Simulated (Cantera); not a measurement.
A perfectly stirred reactor is fed with CH3OH : O2 : N2 = 0.028 : 0.0022 : 1 (molar parts), equivalence ratio 19, at 760 Torr; it is held at 1500 K, and followed from long to short residence time.

Detailed kinetics in Cantera: GRI-Mech 3.0 (53 species, 325 reactions). GRI-Mech 3.0 was tuned for natural gas; its chemistry of methanol as a main component is partial and can be far from experiment.

x: mole fraction; the columns are a selection and need not sum to one.

```json
[
 {"τ (s)": "2.9", "x CH3OH": "4.92e-6", "x O2": "1.07e-5", "x H": "1.18e-5", "x C2H": "2.62e-11", "x CH2CO": "2.82e-8", "x H2O2": "2.35e-11"},
 {"τ (s)": "1.2", "x CH3OH": "7.37e-6", "x O2": "1.59e-5", "x H": "1.91e-5", "x C2H": "3.06e-11", "x CH2CO": "3.21e-8", "x H2O2": "4.98e-11"},
 {"τ (s)": "0.46", "x CH3OH": "1.23e-5", "x O2": "2.61e-5", "x H": "2.99e-5", "x C2H": "4.15e-11", "x CH2CO": "4.48e-8", "x H2O2": "1.20e-10"},
 {"τ (s)": "0.19", "x CH3OH": "…", "x O2": "…", "x H": "…", "x C2H": "5.71e-11", "x CH2CO": "…", "x H2O2": "2.98e-10"},
 {"τ (s)": "0.076", "x CH3OH": "3.98e-5", "x O2": "7.78e-5", "x H": "5.61e-5", "x C2H": "7.55e-11", "x CH2CO": "1.12e-7", "x H2O2": "8.61e-10"},
 {"τ (s)": "0.030", "x CH3OH": "8.05e-5", "x O2": "0.000141", "x H": "7.01e-5", "x C2H": "8.48e-11", "x CH2CO": "1.79e-7", "x H2O2": "2.88e-9"},
 {"τ (s)": "0.012", "x CH3OH": "0.000182", "x O2": "0.000256", "x H": "7.73e-5", "x C2H": "6.20e-11", "x CH2CO": "2.55e-7", "x H2O2": "1.13e-8"},
 {"τ (s)": "0.0050", "x CH3OH": "…", "x O2": "…", "x H": "…", "x C2H": "1.13e-11", "x CH2CO": "…", "x H2O2": "…"},
 {"τ (s)": "0.0020", "x CH3OH": "0.00236", "x O2": "0.000667", "x H": "3.23e-5", "x C2H": "<1e-12", "x CH2CO": "7.70e-7", "x H2O2": "5.74e-7"},
 {"τ (s)": "0.00081", "x CH3OH": "0.00544", "x O2": "0.000802", "x H": "2.98e-5", "x C2H": "<1e-12", "x CH2CO": "1.58e-6", "x H2O2": "2.25e-6"},
 {"τ (s)": "0.00033", "x CH3OH": "0.0104", "x O2": "0.00100", "x H": "2.90e-5", "x C2H": "<1e-12", "x CH2CO": "2.51e-6", "x H2O2": "6.60e-6"}
]
```

Task: Some entries are withheld; supply them.

Result: 
- 0.19, x CH3OH: 2.13e-5
- 0.19, x O2: 4.39e-5
- 0.19, x H: 4.20e-5
- 0.19, x CH2CO: 6.88e-8
- 0.0050, x CH3OH: 0.000567
- 0.0050, x O2: 0.000458
- 0.0050, x H: 5.84e-5
- 0.0050, x CH2CO: 3.27e-7
- 0.0050, x H2O2: 6.88e-8
